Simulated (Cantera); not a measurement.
Input (Python, Cantera) and output of one run.

```python
import numpy as np
import cantera as ct

gas_names = """
    C CN CO CO2 C2 CCN CNC C2N2 C2O C3 C3O2 C4 C4N2 C5 N NCO NO NO2 NO3 N2 N2O O O2 O3 Si SiC SiC2 SiN
    SiO SiO2 Si2 Si2C Si2N Si3
""".split()
cond_names = """
    C(gr) Si(cr) Si(L) SiC(b) SiO2(Lqz) SiO2(hqz) SiO2(L) Si2N2O(s) Si3N4(a)
""".split()


# ... load() reads the species with a 1 bar reference pressure and builds the phases ...
atoms = {
    'SiC': {'Si': 1, 'C': 1},
    'CO2': {'C': 1, 'O': 2},
    'N2': {'N': 2},
}
top_T = {'C(gr)': 4500, 'SiC(b)': 3050, 'Si2N2O(s)': 2100, 'Si3N4(a)': 2400}  # K; cautious upper limits of use, not melting points


# ... equilibrate(T, P, feed) seeds the gas with the atoms and calls Mixture.equilibrate('TP', solver="vcs", rtol=1e-11, max_steps=5000) ...
results = []
feed = {'SiC': 1, 'CO2': 0.92, 'N2': 24}  # mol
P = 2.9  # Pa
for T in [975, 1075, 1175, 1275, 1375, 1475, 1575, 1675, 1775, 1875]:
    mix = equilibrate(T, P, feed)
    results.append((T, P, feed, dict(zip(mix.species_names, mix.species_moles))))

top = {s: max(r[3][s] / sum(r[3][g] for g in gas_names) for r in results) for s in gas_names}
cols = sorted((s for s in top if top[s] > 0.001), key=lambda s: -top[s])[:9]
seen = [c for c in cond_names if any(r[3].get(c, 0) > 1e-12 for r in results)]
print("log10 of partial pressures in bar; condensed amounts in mol")
print(f"{'T/K':>10s}" + "".join(f"{s[:9]:>10s}" for s in cols + seen))
for T, P, feed, n in results:
    ng = sum(n[g] for g in gas_names)
    print(f"{T:10.4g}" + "".join(f"{np.log10(max(n[s] / ng * P / 1e5, 1e-99)):10.3f}" for s in cols)
          + "".join(f"{n.get(c, 0):10.4g}" for c in seen))
```

Output:

```
log10 of partial pressures in bar; condensed amounts in mol
       T/K        N2        CO        Si       SiO     C(gr)    SiC(b) Si2N2O(s)
       975    -4.562    -5.806   -23.807   -13.945      0.58         0       0.5
      1075    -4.562    -5.806   -19.511   -11.848      0.58         0       0.5
      1175    -4.562    -5.806   -15.954   -10.114      0.58         0       0.5
      1275    -4.565    -5.754   -13.090    -8.523         0    0.3875    0.3049
      1375    -4.566    -5.765   -10.869    -6.949         0    0.4194    0.2411
      1475    -4.570    -5.810    -9.283    -6.287         0    0.5398         0
      1575    -4.570    -5.809    -8.209    -6.290         0    0.5372         0
      1675    -4.570    -5.803    -7.276    -6.311         0    0.5158         0
      1775    -4.574    -5.773    -6.520    -6.446         0    0.3995         0
      1875    -4.582    -5.718    -6.094    -7.035         0    0.1484         0
```

Cantera equilibrium calculation (NASA polynomials, part measured and part estimated; ideal gas, pure solids and liquids). N2 is the only nitrogen source here; it is nearly inert below about 1500 K, so the nitride shown seldom forms there in practice. Mutual solubility and eutectic melting of coexisting phases are not modelled. The tables' values for SiN are old estimates; treat these amounts as uncertain.
